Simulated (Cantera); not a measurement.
**Reactions in the system N-O-Zr**

Standard-state values (1 bar) from the NASA 1993 polynomials, evaluated with Cantera. Values are per mole of reaction as written; species without (g) are pure solids or liquids, kept so even where they would boil at 1 bar. ZrN: taken at fixed stoichiometry.

N₂O(g) + 2 Zr = O(g) + 2 ZrN

```
T (K)  ΔH° (kJ)  ΔS° (J/K)  ΔG° (kJ)  log10 K
-----  --------  ---------  --------  -------
2573     -587.8      -58.1    -438.4     8.90
2598     -587.7      -58.0    -436.9     8.78
2623     -587.6      -58.0    -435.5     8.67
2648     -587.5      -58.0    -434.0     8.56
2673     -587.4      -57.9    -432.6     8.45
2698     -587.3      -57.9    -431.1     8.35
2723     -587.2      -57.8    -429.7     8.24
2748     -587.0      -57.8    -428.3     8.14
2773     -586.9      -57.7    -426.8     8.04
```
